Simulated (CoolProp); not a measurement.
Vapour-liquid equilibrium of R125 (1) + CF3OCH3 (HFE-143m) (2) at 0.243 MPa; x and y are mole fractions of (1).

The numbers come from the multi-fluid Helmholtz-energy mixture model, Lemmon 2005 and Akasaka 2012; pair parameters Bell 2016 in CoolProp.

```
x     bubble temperature (K)  y at the bubble point  dew temperature at overall composition x (K)  liquid density (mol/L)
----  ----------------------  ---------------------  --------------------------------------------  ----------------------
0.05                   269.7                  0.107                                         270.8                   11.77
0.2               (withheld)                  0.374                                         268.0                   11.85
0.35                   259.7                  0.574                                         265.0                   11.92
0.5                    255.4                  0.723                                    (withheld)                   11.96
0.65                   251.7                  0.833                                    (withheld)                   11.99
0.8                    248.5                  0.917                                         252.9                   12.00
0.95                   245.6                  0.982                                    (withheld)                   12.00
```

Q: Fill in the missing entries.

A: 
- 0.2, bubble temperature (K): 264.4
- 0.5, dew temperature at overall composition x (K): 261.5
- 0.65, dew temperature at overall composition x (K): 257.6
- 0.95, dew temperature at overall composition x (K): 247.1

No azeotrope shows between x = 0.05 and 0.95.

The pair parameters rest on a limited set of measurements; away from them the model extrapolates.
